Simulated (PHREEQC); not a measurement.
0.05 mol of Quartz (SiO2) is brought to equilibrium with 1 kg of water holding 30 mmol/kgw NaCl, at 25 °C, the pH being set by adding NaOH or HCl. Oxygen alone is held at its pressure in air (log pO2 = -0.68). CO2 from the air is kept out. Only these solids could form: Quartz.

Equilibrium calculation in PHREEQC: ion-association model, phreeqc.dat.

Q: Predict H3SiO4- (mol/kgw) at pH = 3.33, 4, 4.67, 6.67, 10.

A: 
```tsv
pH	H3SiO4- (mol/kgw)
3.33	3.89e-11
4	1.82e-10
4.67	8.50e-10
6.67	8.50e-8
10	0.000182
```
